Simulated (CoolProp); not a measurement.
A single-stage vapour-compression cycle with the fluid: evaporating at 312.15 K (dew point), condensing at 373.15 K (bubble point), superheat 5 K, subcooling 5 K, compressor efficiency 0.7, no pressure losses. The same conditions are run with several fluids, on thermodynamics alone (safety and materials aside).

Computed with CoolProp (reference Helmholtz-energy equation of state of each fluid (R1233zd(E): Akasaka 2022; diethyl ether: Thol 2014; hexamethyldisiloxane (MM): Thol 2016; R245fa: Akasaka 2015; dimethyl carbonate: Zhou 2011; sulfur dioxide: Gao 2016)).

```json
[
 {"fluid": "R1233zd(E)", "cooling COP": "2.66", "pressure ratio": "4.99", "discharge temperature (K)": "381.8", "refrigerating effect (kJ/kg)": "(withheld)", "volumetric capacity (kJ/m³)": "1280"},
 {"fluid": "diethyl ether", "cooling COP": "2.69", "pressure ratio": "(withheld)", "discharge temperature (K)": "(withheld)", "refrigerating effect (kJ/kg)": "(withheld)", "volumetric capacity (kJ/m³)": "781"},
 {"fluid": "hexamethyldisiloxane (MM)", "cooling COP": "2.42", "pressure ratio": "9.16", "discharge temperature (K)": "373.2", "refrigerating effect (kJ/kg)": "117", "volumetric capacity (kJ/m³)": "79.7"},
 {"fluid": "R245fa", "cooling COP": "2.53", "pressure ratio": "5.22", "discharge temperature (K)": "377.7", "refrigerating effect (kJ/kg)": "(withheld)", "volumetric capacity (kJ/m³)": "1420"},
 {"fluid": "dimethyl carbonate", "cooling COP": "(withheld)", "pressure ratio": "9.59", "discharge temperature (K)": "395.5", "refrigerating effect (kJ/kg)": "(withheld)", "volumetric capacity (kJ/m³)": "152"},
 {"fluid": "sulfur dioxide", "cooling COP": "2.79", "pressure ratio": "4.55", "discharge temperature (K)": "467.7", "refrigerating effect (kJ/kg)": "261", "volumetric capacity (kJ/m³)": "4250"}
]
```

### Question
What belongs in the gaps?

### Answer

- R1233zd(E), refrigerating effect (kJ/kg): 115
- diethyl ether, pressure ratio: 5.51
- diethyl ether, discharge temperature (K): 373.7
- diethyl ether, refrigerating effect (kJ/kg): 223
- R245fa, refrigerating effect (kJ/kg): 107
- dimethyl carbonate, cooling COP: 3.06
- dimethyl carbonate, refrigerating effect (kJ/kg): 309

The compression ends wet for: hexamethyldisiloxane (MM).
